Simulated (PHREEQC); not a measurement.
Solution (30 °C): 0.41 mol HNO3, 4.4e-07 mol H4SiO4 and 0.0062 mol CuSO4 per kg of water. Closed to the air; pH follows from the charge balance.

The numbers come from PHREEQC with the ion-association model, phreeqc.dat.

Task: Give the saturation index SI = log(IAP/K) of SiO2(a) (SiO2), Chalcedony (SiO2), Quartz (SiO2), before anything precipitates. Which could form?

Result: SiO2(a) -3.63; Chalcedony -2.81; Quartz -2.39. All of them are undersaturated. (pH 0.51.)
